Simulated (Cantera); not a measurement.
**Equilibrium for halide evaporation, hydrolysis and transport: SrF2 + H2**

Input: 1 mol SrF2, 420 mol H2, equilibrated at 0.00133 bar.

Cantera equilibrium calculation (NASA polynomials, part measured and part estimated; ideal gas, pure solids and liquids). Candidate condensed phases: Sr, SrF2; 14 gas species. Rates play no part.

```json
[
 {"T (K)": "825", "x H2": "1.00", "x HF": "2.59e-11", "x H": "2.17e-10", "x SrF": "<1e-12", "x SrF2": "<1e-12", "x Sr": "1.29e-11", "n SrF2(s)": "1.00"},
 {"T (K)": "925", "x H2": "1.00", "x HF": "1.94e-9", "x H": "7.13e-9", "x SrF": "4.09e-11", "x SrF2": "<1e-12", "x Sr": "9.49e-10", "n SrF2(s)": "1.00"},
 {"T (K)": "1025", "x H2": "1.00", "x HF": "6.23e-8", "x H": "1.19e-7", "x SrF": "3.86e-9", "x SrF2": "1.82e-10", "x Sr": "2.92e-8", "n SrF2(s)": "1.000"},
 {"T (K)": "1125", "x H2": "1.000", "x HF": "1.09e-6", "x H": "1.22e-6", "x SrF": "1.56e-7", "x SrF2": "1.68e-8", "x Sr": "4.66e-7", "n SrF2(s)": "1.000"},
 {"T (K)": "1225", "x H2": "1.000", "x HF": "1.21e-5", "x H": "8.54e-6", "x SrF": "3.28e-6", "x SrF2": "7.21e-7", "x Sr": "4.42e-6", "n SrF2(s)": "0.996"},
 {"T (K)": "1325", "x H2": "1.000", "x HF": "9.58e-5", "x H": "4.48e-5", "x SrF": "4.10e-5", "x SrF2": "1.69e-5", "x Sr": "2.74e-5", "n SrF2(s)": "0.964"},
 {"T (K)": "1425", "x H2": "0.999", "x HF": "0.000578", "x H": "0.000187", "x SrF": "0.000337", "x SrF2": "0.000244", "x Sr": "0.000121", "n SrF2(s)": "0.705"},
 {"T (K)": "1525", "x H2": "0.995", "x HF": "0.00183", "x H": "0.000646", "x SrF": "0.00113", "x SrF2": "0.000891", "x Sr": "0.000354", "n SrF2(s)": "0"},
 {"T (K)": "1625", "x H2": "0.993", "x HF": "0.00253", "x H": "0.00193", "x SrF": "0.00119", "x SrF2": "0.000510", "x Sr": "0.000666", "n SrF2(s)": "0"}
]
```
x: gas mole fraction; n: condensed amount in mol.

From 825 K to 1425 K the condensed part is SrF2(s). From 1525 K to 1625 K nothing is condensed.
